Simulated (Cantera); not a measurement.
Cantera with NASA thermochemical tables; ideal gases at 1 bar, condensed phases pure. Values are per mole of reaction as written; species without (g) are pure solids or liquids, kept so even where they would boil at 1 bar.

12 H2O(g) + 2 Cr2N ⇌ N2(g) + 12 H2(g) + 4 CrO3(g)

| T (K) | ΔH° (kJ) | ΔS° (J/K) | ΔG° (kJ) | log10 K |
|---|---|---|---|---|
| 1473 | 2029.2 | 514.6 | 1271.2 | -45.08 |
| 1523 | 2027.8 | 513.6 | 1245.5 | -42.72 |
| 1573 | 2026.0 | 512.5 | 1219.8 | -40.51 |
| 1623 | 2024.0 | 511.3 | 1194.2 | -38.43 |
| 1673 | 2021.7 | 509.9 | 1168.7 | -36.49 |
| 1723 | … | … | … | … |
| 1773 | … | … | … | … |
| 1823 | … | … | … | … |
| 1873 | … | … | … | … |

What belongs in the gaps?


- 1723, ΔH° (kJ): 2019.2
- 1723, ΔS° (J/K): 508.4
- 1723, ΔG° (kJ): 1143.2
- 1723, log10 K: -34.66
- 1773, ΔH° (kJ): 2016.4
- 1773, ΔS° (J/K): 506.8
- 1773, ΔG° (kJ): 1117.9
- 1773, log10 K: -32.93
- 1823, ΔH° (kJ): 2013.3
- 1823, ΔS° (J/K): 505.1
- 1823, ΔG° (kJ): 1092.6
- 1823, log10 K: -31.30
- 1873, ΔH° (kJ): 2010.0
- 1873, ΔS° (J/K): 503.3
- 1873, ΔG° (kJ): 1067.4
- 1873, log10 K: -29.77
